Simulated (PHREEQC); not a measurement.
Dissolve 0.0016 mol/kgw Na3PO4, 0.15 mol/kgw NaCl and 0.12 mol/kgw NaHCO3 at 25 °C. Closed to the air; pH follows from the charge balance.

Computed with PHREEQC (ion-association model, phreeqc.dat).

```tsv
quantity	before	after
pH	8.02	8.74
ionic strength (mol/kgw)	0.267	0.319
Na+ (mol/kgw)	0.265	0.298
NaHPO4- (mol/kgw)	0.000187	0.00205
H2PO4- (mol/kgw)	7.56e-5	0.000142
SI of Halite (NaCl)	-3.26	-3.22
```

Q: Which change was made?
(A) temperature from 25 to 35 °C
(B) temperature from 25 to 60 °C
(C) NaHCO3 left out
(D) Na3PO4 from 0.0016 to 0.016 mol/kgw
(E) Na3PO4 from 0.0016 to 0.00032 mol/kgw

A: D, Na3PO4 from 0.0016 to 0.016 mol/kgw

Precipitation was switched off in this run.
